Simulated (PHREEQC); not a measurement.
Part of a PHREEQC output (ion-association model, wateq4f.dat) (species under 1e-09 mol/kgw left out):

```
Initial solution 1.

-----------------------------Solution composition------------------------------

	Elements           Molality       Moles

	Ba                3.400e-02   3.400e-02
	F                 1.780e-01   1.780e-01
	K                 8.900e-02   8.900e-02
	N(5)              6.800e-02   6.800e-02

----------------------------Description of solution----------------------------

                                       pH  =   3.112      Charge balance
                                       pe  =   4.000
                        Activity of water  =   0.994
                 Ionic strength (mol/kgw)  =   1.920e-01
                       Mass of water (kg)  =   1.000e+00
                 Total alkalinity (eq/kg)  =  -8.900e-02
                       Temperature (°C)  =  20.00
                  Electrical balance (eq)  =  -6.061e-13
 Percent error, 100*(Cat-|An|)/(Cat+|An|)  =  -0.00
                               Iterations  =   8
                                  Total H  = 1.111014e+02
                                  Total O  = 5.571022e+01

----------------------------Distribution of species----------------------------

                                               Log       Log       Log    mole V
   Species          Molality    Activity  Molality  Activity     Gamma  cm³/mol

   H+              9.644e-04   7.719e-04    -3.016    -3.112    -0.097      0.00
   H2O             5.551e+01   9.941e-01     1.744    -0.003     0.000     18.05
Ba            3.400e-02
   Ba+2            3.400e-02   1.036e-02    -1.469    -1.984    -0.516     (0)
F             1.780e-01
   F-              7.455e-02   5.308e-02    -1.128    -1.275    -0.147     (0)
   HF              5.378e-02   5.622e-02    -1.269    -1.250     0.019     (0)
   HF2-            1.542e-02   1.098e-02    -1.812    -1.959    -0.147     (0)
   H2F2            9.416e-03   9.841e-03    -2.026    -2.007     0.019     (0)
K             8.900e-02
   K+              8.900e-02   6.380e-02    -1.051    -1.195    -0.145     (0)
N(5)          6.800e-02
   NO3-            6.800e-02   4.760e-02    -1.167    -1.322    -0.155     (0)

------------------------------Saturation indices-------------------------------

  Phase               SI** log IAP   log K(293 K,   1 atm)

  BaF2              1.24     -4.53   -5.77  BaF2
  H2(g)           -14.22    -17.35   -3.13  H2
  H2O(g)           -1.64     -0.00    1.64  H2O
  O2(g)           -56.47    -59.32   -2.85  O2

**For a gas, SI = log10(fugacity). Fugacity = pressure * phi / 1 atm.
  For ideal gases, phi = 1.
```

**Question.** What share of the F does its main species hold, and what mean charge does dissolved F carry?

**Answer.** F- holds 42 % of the F; over all its species the charge per F is -0.51.

No solid was allowed to form. Examples of supersaturated solids here: BaF2. Others may be too. wateq4f.dat counts part of the HF as a dimer, H2F2, which phreeqc.dat doesn't know; its constant is uncertain. Rows of some solids may be left out of the saturation table. The pe isn't typed and stays at its default of 4, so the indices of metals, sulfur and redox gases mean little.
